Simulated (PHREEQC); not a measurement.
Solution (25 °C): 15 mmol/kgw KH2PO4 and 1.9 mmol/kgw H4SiO4. Closed to the air; pH follows from the charge balance.

Model: ion-association model, phreeqc.dat, run in PHREEQC.

Q: Give the saturation index SI = log(IAP/K) of Quartz (SiO2), Chalcedony (SiO2), SiO2(a) (SiO2), before anything precipitates. Which could form?

A: Quartz +1.26; Chalcedony +0.83; SiO2(a) -0.01. Supersaturated: Quartz, Chalcedony. (pH 4.68.)
